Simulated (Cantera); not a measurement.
**Reactions in the system Cl-H-N-Ti**

Cantera with NASA thermochemical tables; ideal gases at 1 bar, condensed phases pure. Values are per mole of reaction as written; species without (g) are pure solids or liquids, kept so even where they would boil at 1 bar. TiN: taken at fixed stoichiometry.

3 H₂(g) + 2 N(g) + 2 TiCl₃(g) ⇌ 6 HCl(g) + 2 TiN

```csv
T (K),ΔH° (kJ),ΔS° (J/K),ΔG° (kJ),log10 K
1650,-1108.1,-174.7,-819.8,25.95
1750,-1106.8,-174.0,-802.3,23.95
1850,-1105.3,-173.2,-785.0,22.16
1950,-1103.6,-172.3,-767.7,20.56
2050,-1101.6,-171.3,-750.5,19.12
2150,-1099.4,-170.2,-733.4,17.82
2250,-1097.0,-169.1,-716.5,16.63
2350,-1094.3,-168.0,-699.6,15.55
2450,-1091.4,-166.8,-682.9,14.56
2550,-1088.4,-165.5,-666.3,13.65
2650,-1085.1,-164.3,-649.8,12.81
```
